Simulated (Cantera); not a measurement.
A closed system holds: 1 mol CCl4, 0.2 mol F2, held at 0.130 bar.

Method: chemical equilibrium by Gibbs-energy minimisation in Cantera with the NASA 1993 tables (ideal gas, pure condensed phases). Candidate condensed phases: C; 39 gas species. Ions and electrons are included (thermal ionisation). The tables' values for CCl are old estimates; treat these amounts as uncertain. The numbers say what is thermodynamically allowed, not how fast it happens. All values below are at 3227 °C.

Base state: Cl 0.839, F 0.0712, C3 0.0520, C 0.0140, CF 0.0122, C2 0.00949, C5 0.00131, C4 0.000371 (mole fractions); condensed: gas only.

### Question
What changes in the equilibrium state with this change: F2 from 0.2 to 0.049 mol?

### Answer
| species | before | after |
|---|---|---|
| Cl | 0.839 | 0.892 |
| C3 | 0.0520 | 0.0583 |
| F | 0.0712 | 0.0185 |
| CF | 0.0122 | 0.00329 |
| C2 | 0.00949 | 0.0102 |
| C | 0.0140 | 0.0146 |
| CF2 | 0.000292 | 2.06e-5 |
| ClF | 2.88e-5 | 7.99e-6 |
| C2Cl2 | 1.22e-5 | 1.49e-5 |
| C5 | 0.00131 | 0.00159 |
| C4 | 0.000371 | 0.000433 |
